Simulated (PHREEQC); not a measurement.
Part of a PHREEQC output (ion-association model, phreeqc.dat) (species under 1e-09 mol/kgw left out):

```
Initial solution 1.

-----------------------------Solution composition------------------------------

	Elements           Molality       Moles

	Ca                8.932e-03   8.932e-03
	Cl                2.685e-02   2.685e-02
	K                 2.179e-03   2.179e-03
	Mg                3.759e-02   3.759e-02
	Na                1.131e-01   1.131e-01
	Pb                4.469e-05   4.469e-05
	S(6)              9.806e-02   9.806e-02

----------------------------Description of solution----------------------------

                                       pH  =   2.460
                                       pe  =  11.500
    Specific Conductance (µS/cm,  25°C)  = 14434
                        Density (g/cm³)  =   1.00982
                               Volume (L)  =   1.00448
                        Activity of water  =   0.996
                 Ionic strength (mol/kgw)  =   2.371e-01
                       Mass of water (kg)  =   1.000e+00
                 Total alkalinity (eq/kg)  =  -1.175e-02
                       Temperature (°C)  =  25.00
                  Electrical balance (eq)  =  -2.808e-03
 Percent error, 100*(Cat-|An|)/(Cat+|An|)  =  -0.89
                               Iterations  =   7
                                  Total H  = 1.110242e+02
                                  Total O  = 5.589846e+01

----------------------------Distribution of species----------------------------

                                               Log       Log       Log    mole V
   Species          Molality    Activity  Molality  Activity     Gamma  cm³/mol

   H+              4.383e-03   3.467e-03    -2.358    -2.460    -0.102      0.00
   H2O             5.551e+01   9.956e-01     1.744    -0.002     0.000     18.07
Ca            8.932e-03
   Ca+2            4.834e-03   1.484e-03    -2.316    -2.829    -0.513    -17.15
   CaSO4           3.969e-03   4.192e-03    -2.401    -2.378     0.024      7.50
   CaHSO4+         1.291e-04   9.554e-05    -3.889    -4.020    -0.131     (0)
Cl            2.685e-02
   Cl-             2.685e-02   1.887e-02    -1.571    -1.724    -0.153     18.49
   PbCl+           2.963e-06   2.193e-06    -5.528    -5.659    -0.131      8.16
   PbCl2           6.211e-08   6.560e-08    -7.207    -7.183     0.024     34.97
   PbCl3-          1.329e-09   9.834e-10    -8.877    -9.007    -0.131     66.38
K             2.179e-03
   K+              1.970e-03   1.377e-03    -2.706    -2.861    -0.156      9.37
   KSO4-           2.088e-04   1.537e-04    -3.680    -3.813    -0.133     34.53
Mg            3.759e-02
   MgSO4           2.023e-02   2.136e-02    -1.694    -1.670     0.024      5.84
   Mg+2            1.737e-02   5.737e-03    -1.760    -2.241    -0.481    -20.86
Na            1.131e-01
   Na+             1.047e-01   7.747e-02    -0.980    -1.111    -0.131     -0.88
   NaSO4-          8.383e-03   6.168e-03    -2.077    -2.210    -0.133     17.94
Pb            4.469e-05
   PbSO4           2.469e-05   2.607e-05    -4.608    -4.584     0.024     (0)
   Pb+2            9.731e-06   2.919e-06    -5.012    -5.535    -0.523    -14.59
   Pb(SO4)2-2      7.247e-06   2.174e-06    -5.140    -5.663    -0.523     (0)
   PbCl+           2.963e-06   2.193e-06    -5.528    -5.659    -0.131      8.16
   PbCl2           6.211e-08   6.560e-08    -7.207    -7.183     0.024     34.97
   PbCl3-          1.329e-09   9.834e-10    -8.877    -9.007    -0.131     66.38
S(6)          9.806e-02
   SO4-2           5.787e-02   1.588e-02    -1.238    -1.799    -0.561     16.23
   MgSO4           2.023e-02   2.136e-02    -1.694    -1.670     0.024      5.84
   NaSO4-          8.383e-03   6.168e-03    -2.077    -2.210    -0.133     17.94
   HSO4-           7.236e-03   5.355e-03    -2.140    -2.271    -0.131     40.69
   CaSO4           3.969e-03   4.192e-03    -2.401    -2.378     0.024      7.50
   KSO4-           2.088e-04   1.537e-04    -3.680    -3.813    -0.133     34.53
   CaHSO4+         1.291e-04   9.554e-05    -3.889    -4.020    -0.131     (0)
   PbSO4           2.469e-05   2.607e-05    -4.608    -4.584     0.024     (0)
   Pb(SO4)2-2      7.247e-06   2.174e-06    -5.140    -5.663    -0.523     (0)

------------------------------Saturation indices-------------------------------

  Phase               SI** log IAP   log K(298 K,   1 atm)

  Anglesite         0.46     -7.33   -7.79  PbSO4
  Gypsum           -0.05     -4.63   -4.58  CaSO4:2H2O
  H2(g)           -27.97    -31.07   -3.10  H2
  H2O(g)           -1.50     -0.00    1.50  H2O
  Halite           -4.40     -2.83    1.57  NaCl
  O2(g)           -27.35    -30.24   -2.89  O2
  Pb(OH)2          -8.77     -0.62    8.15  Pb(OH)2
  Sylvite          -5.49     -4.59    0.90  KCl

**For a gas, SI = log10(fugacity). Fugacity = pressure * phi / 1 atm.
  For ideal gases, phi = 1.
```

**Question.** What share of the Pb does its main species hold, and what mean charge does dissolved Pb carry?

**Answer.** PbSO4 holds 55 % of the Pb; over all its species the charge per Pb is 0.18.

Precipitation was switched off in this run. Examples of supersaturated solids here: Anglesite. Others may be too. Rows of some solids may be left out of the saturation table.
